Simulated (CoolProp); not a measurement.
The fluid at 354.64 K and 0.505 MPa is throttled through a valve to 0.0212 MPa with no heat exchange. The same conditions are run with several fluids, on thermodynamics alone (safety and materials aside).

Model: reference Helmholtz-energy equation of state of each fluid (C3F8 (R218): Lemmon 2006; R410A: Lemmon 2003; R1234ze(Z): Akasaka 2019; hydrogen chloride: Thol 2018; R22: Kamei 1995), in CoolProp. Blends and air are pseudo-pure fits.

### Question
Rank C3F8 (R218), R410A, R1234ze(Z), hydrogen chloride, R22 by temperature change (K), highest first.

### Answer
C3F8 (R218) (-3.7), hydrogen chloride (-5.2), R410A (-5.6), R22 (-6.5), R1234ze(Z) (-11.0)

```csv
fluid,final density (kg/m³)
C3F8 (R218),1.37
R410A,0.531
R1234ze(Z),0.850
hydrogen chloride,0.266
R22,0.634
```
